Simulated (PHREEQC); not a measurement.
Solution A (0.00073 mol H3AsO3, 0.00025 mol NaOH and 0.12 mol CaCl2 per kg of water) is mixed with solution B (7 mmol/kgw NH3 and 0.86 mmol/kgw H3BO3) at 5 °C; shares are by mass of water, 1 kg in all. No oxygen is let in. No CO2 enters from the air. Only these solids could form: Portlandite, Arsenolite, Halite.

The numbers come from PHREEQC with the ion-association model, wateq4f.dat.

| share of solution B | pH | H2BO3- (mol/kgw) | H2AsO3- (mol/kgw) | H3AsO3 (mol/kgw) |
|---|---|---|---|---|
| 0 | 9.02 | 0 | 0.000239 | 0.000491 |
| 0.1 | 9.85 | 7.08e-5 | 0.000505 | 0.000152 |
| 0.2 | 10.16 | 0.000155 | 0.000508 | 7.60e-5 |
| 0.25 | 10.25 | 0.000198 | … | 5.95e-5 |
| 0.35 | … | 0.000282 | 0.000435 | 3.98e-5 |
| 0.45 | 10.48 | 0.000366 | 0.000373 | 2.81e-5 |
| 0.55 | 10.55 | 0.000451 | 0.000308 | … |
| 0.65 | 10.61 | 0.000535 | 0.000241 | … |
| 0.75 | 10.66 | 0.000619 | 0.000173 | … |
| 0.8 | 10.68 | 0.000661 | 0.000139 | 7.20e-6 |
| 0.9 | 10.72 | 0.000744 | 6.95e-5 | 3.49e-6 |
| 1 | 10.73 | 0.000822 | 0 | 0 |

Problem. Fill in the missing entries.

Solution. 
- 0.25, H2AsO3- (mol/kgw): 0.000488
- 0.35, pH: 10.39
- 0.55, H3AsO3 (mol/kgw): 2.00e-5
- 0.65, H3AsO3 (mol/kgw): 1.40e-5
- 0.75, H3AsO3 (mol/kgw): 9.27e-6

Species that the database lacks are ignored. Away from 25 °C the constants follow the database's enthalpies or fits; those with neither stay at their 25 °C values.
